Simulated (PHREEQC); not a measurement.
**Metal-bearing waste water**

Consider water at 25 °C with 0.0053 mol/kgw Al2(SO4)3 and 0.054 mol/kgw MgSO4. Closed to the air; pH follows from the charge balance.

Model: ion-association model, phreeqc.dat, run in PHREEQC.

Question: Give the saturation index SI = log(IAP/K) of Gibbsite (Al(OH)3), Al(OH)3(a) (Al(OH)3), before anything precipitates. Which could form?

Answer: Gibbsite +1.15; Al(OH)3(a) -1.54. Supersaturated: Gibbsite. (pH 4.36.)

A positive SI says that a solid can form, not how fast.
